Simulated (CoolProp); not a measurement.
The fluid at 293.15 K and 1.65 MPa flows at 0.49 m/s in a round tube of 20 mm bore and 1.5 µm roughness, fully developed (64/Re and Nu = 3.66 if laminar; Colebrook and Gnielinski if turbulent). The same conditions are run with several fluids, on thermodynamics alone (safety and materials aside).

Computed with CoolProp (reference Helmholtz-energy equation of state of each fluid (propylene: Lemmon 2013; c-C4F8 (RC318): Platzer 1990; propane: Lemmon 2009; R1234ze(E): Thol 2016; R124: de Vries 1995)). The equations of Platzer and Polt are older, rougher fits.

```tsv
fluid	Reynolds number	Darcy friction factor	pressure drop (Pa/m)	heat-transfer coefficient (W/(m² K))	mass flow (kg/h)
propylene	50300	0.0211	65.6	1150	286
c-C4F8 (RC318)	37000	0.0226	207	836	846
propane	47400	0.0214	64.5	1030	278
R1234ze(E)	56800	0.0206	147	1070	657
R124	49900	0.0212	175	957	764
```

Transport values come from each fluid's own correlations; those of propylene, c-C4F8 (RC318), R1234ze(E), R124 are estimates that may be off by 10 % or more.
